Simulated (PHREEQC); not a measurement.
TMAH is added in steps, without added water, to 1 kg of water holding 0.0057 mol H2SO4, 0.024 mol Al2(SO4)3 and 0.0013 mol MgSO4, at 25 °C. O2 is buffered at 0.21 atm. CO2 from the air is kept out. Solids allowed: Brucite, Boehmite, Basaluminite, Epsomite. Others were left out.

Base run: PHREEQC, ion-association model, wateq4f.dat. Each further column changes one thing. The table gives SO4-2 (mol/kgw).

```tsv
TMAH added (mol)	base	MgSO4 from 0.0013 to 0.00143 mol/kgw	temperature from 25 to 60 °C	H2SO4 from 0.0057 to 0.0114 mol/kgw	no solid may form
0	0.0220	0.0220	0.0191	0.0226	0.0220
0.02125	0.0278	0.0279	0.0260	0.0291	0.0311
0.03719	0.0322	0.0322	0.0308	0.0335	0.0388
0.05844	0.0387	0.0387	0.0378	0.0399	0.0480
0.07437	0.0440	0.0441	0.0435	0.0452	0.0539
0.09563	0.0518	0.0519	0.0517	0.0529	0.0608
0.1116	0.0580	0.0581	0.0582	0.0590	0.0652
0.1328	0.0669	0.0670	0.0673	0.0676	0.0702
0.1487	0.0748	0.0749	0.0745	0.0748	0.0733
0.17	0.0789	0.0791	0.0789	0.0844	0.0763
```

(CH3)4N+ isn't in the database: it is added as a free cation with an ion size of 4 Å. At this temperature some constants are extrapolated from 25 °C, and those without enthalpy data are left unchanged. In at least one series the solution becomes supersaturated in solids that the run did not let form, among them Boehmite, Basaluminite.
